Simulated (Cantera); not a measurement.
A Cantera script and its output.

```python
import numpy as np
import cantera as ct

gas = ct.Solution("gri30.yaml")
gas.TPX = 1648, 970000, {'CH4': 1, 'C2H6': 0.12, 'O2': 7.12, 'N2': 26.8}
reactor = ct.IdealGasReactor(gas, energy="on", clone=False)
net = ct.ReactorNet([reactor])
net.rtol, net.atol = 1e-08, 1e-16
show = ['CH4', 'C2H6', 'O2', 'H2O2', 'CH2CO']
times = np.geomspace(2e-06, 2, 10)

steps = ct.SolutionArray(gas, extra=["t"])
rows = []
print(f"{'t/s':>10s}{'T/K':>9s}{'P/Pa':>11s}" + "".join(f"{s:>11s}" for s in show))
for t in times:
    while net.time < t:
        t_next = net.step()
        steps.append(gas.state, t=t_next)
    rows.append([np.interp(t, steps.t, y) for y in (steps.T, steps.P, *steps(*show).X.T)])
    print(f"{t:10.3e}{rows[-1][0]:9.1f}{rows[-1][1]:11.4g}" + "".join(f"{x:11.3e}" for x in rows[-1][2:]))
rate = np.gradient(steps.T, steps.t)
print("integrator steps:", len(steps.t))
if steps.T.max() > steps.T[0] + 200:
    print(f"time of steepest temperature rise: {steps.t[rate.argmax()]:.4e} s")
gas.TPX = 1648, 970000, {'CH4': 1, 'C2H6': 0.12, 'O2': 7.12, 'N2': 26.8}
gas.equilibrate("UV")
print(f"equilibrium (UV): T = {gas.T:.1f} K  " + "  ".join(f"{s} {gas[s].X[0]:.3e}" for s in show))
```

It prints:

```
       t/s      T/K       P/Pa        CH4       C2H6         O2       H2O2      CH2CO
 2.000e-06   1647.0  9.695e+05  2.848e-02  3.301e-03  2.031e-01  1.880e-07  2.250e-08
 9.283e-06   1682.4  9.925e+05  2.407e-02  1.915e-03  1.981e-01  1.257e-05  9.197e-05
 4.309e-05   2524.1  1.493e+06  4.037e-16  7.831e-30  1.319e-01  6.641e-07  5.929e-17
 2.000e-04   2522.0  1.491e+06  2.267e-19  8.289e-36  1.315e-01  6.604e-07  2.600e-21
 9.283e-04   2512.9  1.486e+06  1.983e-19  5.607e-36  1.297e-01  6.432e-07  1.618e-21
 4.309e-03   2491.9  1.473e+06  1.519e-19  3.460e-36  1.256e-01  6.045e-07  1.114e-21
 2.000e-02   2483.1  1.468e+06  1.355e-19  2.816e-36  1.239e-01  5.889e-07  9.492e-22
 9.283e-02   2483.1  1.468e+06  1.355e-19  2.813e-36  1.238e-01  5.889e-07  9.485e-22
 4.309e-01   2483.1  1.468e+06  1.355e-19  2.813e-36  1.238e-01  5.889e-07  9.485e-22
 2.000e+00   2483.1  1.468e+06  1.355e-19  2.813e-36  1.238e-01  5.889e-07  9.485e-22
integrator steps: 1519
time of steepest temperature rise: 1.4384e-05 s
equilibrium (UV): T = 2483.1 K  CH4 2.022e-19  C2H6 5.066e-36  O2 1.238e-01  H2O2 5.889e-07  CH2CO 1.431e-21
```

Model: GRI-Mech 3.0 (53 species, 325 reactions), integrated in Cantera.
